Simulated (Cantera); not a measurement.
An isothermal, constant-pressure homogeneous reactor starts with C2H6 : O2 : N2 = 0.0046 : 0.024 : 1 (molar parts), equivalence ratio 0.67, at 1325 K and 1200000 Pa.

Detailed kinetics in Cantera: GRI-Mech 3.0 (53 species, 325 reactions). The pressure lies above the range GRI-Mech 3.0 was tuned for (to about 10 atm).

One state of this run: x C2H6 = <1e-12; x O2 = 0.00773; x CH4 = <1e-12; x OH = 4.59e-6; x CH2CO = <1e-12; x CO2 = 0.00878; x H2 = 2.11e-6. x: mole fraction; the columns are a selection and need not sum to one.

### Question
Which value of t (s) does it belong to?
A. 8.00e-5
B. 0.000463
C. 0.00267
D. 0.0155

### Answer
D, 0.0155
